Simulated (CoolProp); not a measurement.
The fluid at 298.15 K and 0.267 MPa is throttled through a valve to 0.115 MPa with no heat exchange. The same conditions are run with several fluids, on thermodynamics alone (safety and materials aside).

The numbers come from the reference Helmholtz-energy equation of state of each fluid (CF3OCH3 (HFE-143m): Akasaka 2012; propylene: Lemmon 2013; oxygen: Schmidt 1985; R1132(E): Akasaka 2024; R1234ze(E): Thol 2016) in CoolProp.

Task: Rank CF3OCH3 (HFE-143m), propylene, oxygen, R1132(E), R1234ze(E) by temperature change (K), highest first.

Result: oxygen (-0.4), R1132(E) (-2.5), propylene (-2.7), R1234ze(E) (-3.2), CF3OCH3 (HFE-143m) (-3.8)

```csv
fluid,final density (kg/m³)
CF3OCH3 (HFE-143m),4.84
propylene,2.00
oxygen,1.49
R1132(E),3.04
R1234ze(E),5.50
```
